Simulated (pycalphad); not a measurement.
Source of the numbers: pycalphad with the COST 507 light-alloy database (1999); pressure 1 atm. No gas phase is included, though pure Mg would boil below 1650 K. The database dates from 1999; later assessments differ in places, in temperatures and in the compounds included. Diffusion is slow at the low end, where real alloys seldom reach equilibrium.

**Mg-27.38Si (wt.%): equilibrium cooling sequence**

```csv
T (K),phases above,phases below
1323.1,liquid,liquid + MG2SI
911.9,liquid + MG2SI,hcp + MG2SI
```

Changes were sought between steps of 40 K, so a narrower field can be missed.

Database names, with the compositions (at.%) that they take in these runs: MG2SI: Mg 67 Si 33.
